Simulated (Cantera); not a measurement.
Input: 1 mol Si, 3.6 mol N2O, 190 mol N2.

Cantera equilibrium calculation (NASA polynomials, part measured and part estimated; ideal gas, pure solids and liquids). Candidate condensed phases: Si, SiO2, Si2N2O, Si3N4; 16 gas species. The tables hold silica as quartz up to 1696 K and as liquid above; real silica turns to tridymite and cristobalite and melts near 1996 K. Kinetics and transport are ignored.

### Question
What condenses at these points (T in °C, P in Pa): (1427, 100000); (827, 100000); (1727, 1); (1027, 10); (1427, 1)?

### Answer
```tsv
T (°C)	P in Pa	condensed phases	Si condensed (%)
1427	100000	SiO2	100.0
827	100000	SiO2	100.0
1727	1	gas only	0.0
1027	10	SiO2	100.0
1427	1	SiO2	48.7
```
